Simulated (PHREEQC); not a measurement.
PHREEQC input (ion-association model, phreeqc.dat):

```
SOLUTION 1
  temp 60
  units mmol/kgw
  pH 7 charge
  F 39.228
  Si 0.038
  N(5) 0.46
END
```

Output (species under 1e-08 mol/kgw left out):

```
Initial solution 1.

-----------------------------Solution composition------------------------------

	Elements           Molality       Moles

	F                 3.923e-02   3.923e-02
	N(5)              4.600e-04   4.600e-04
	Si                3.800e-05   3.800e-05

----------------------------Description of solution----------------------------

                                       pH  =   2.401      Charge balance
                                       pe  =   4.000
    Specific Conductance (µS/cm,  60°C)  = 3077
                        Density (g/cm³)  =   0.98351
                               Volume (L)  =   1.01759
                        Activity of water  =   0.999
                 Ionic strength (mol/kgw)  =   4.293e-03
                       Mass of water (kg)  =   1.000e+00
                 Total alkalinity (eq/kg)  =  -3.969e-02
                       Temperature (°C)  =  60.00
                  Electrical balance (eq)  =  -5.094e-16
 Percent error, 100*(Cat-|An|)/(Cat+|An|)  =  -0.00
                               Iterations  =   9
                                  Total H  = 1.110520e+02
                                  Total O  = 5.550760e+01

----------------------------Distribution of species----------------------------

                                               Log       Log       Log    mole V
   Species          Molality    Activity  Molality  Activity     Gamma  cm³/mol

   H+              4.255e-03   3.972e-03    -2.371    -2.401    -0.030      0.00
   H2O             5.551e+01   9.993e-01     1.744    -0.000     0.000     18.32
F             3.923e-02
   HF              3.479e-02   3.482e-02    -1.459    -1.458     0.000     13.56
   F-              3.226e-03   2.988e-03    -2.491    -2.525    -0.033     -1.75
   HF2-            4.933e-04   4.573e-04    -3.307    -3.340    -0.033     22.65
   SiF6-2          3.800e-05   2.824e-05    -4.420    -4.549    -0.129     43.07
N(5)          4.600e-04
   NO3-            4.600e-04   4.258e-04    -3.337    -3.371    -0.034     31.61
Si            3.800e-05
   SiF6-2          3.800e-05   2.824e-05    -4.420    -4.549    -0.129     43.07

------------------------------Saturation indices-------------------------------

  Phase               SI** log IAP   log K(333 K,   1 atm)

  Chalcedony       -5.54     -8.73   -3.19  SiO2
  H2(g)           -12.95    -16.09   -3.14  H2
  H2O(g)           -0.71     -0.00    0.71  H2O
  O2(g)           -47.03    -50.10   -3.06  O2
  Quartz           -5.21     -8.73   -3.52  SiO2
  SiO2(a)          -6.27     -8.73   -2.45  SiO2

**For a gas, SI = log10(fugacity). Fugacity = pressure * phi / 1 atm.
  For ideal gases, phi = 1.
```

No solid was allowed to form. Constants without temperature data keep their 25 °C values here. SiF6-2 is the database's only silicon fluoride. Rows of some solids may be left out of the saturation table. The pe isn't typed and stays at its default of 4, so the indices of metals, sulfur and redox gases mean little. The printed conductance leaves out ions that have no diffusion coefficient in the database. Solids whose constants lack an enthalpy keep their 25 °C log K in the table.
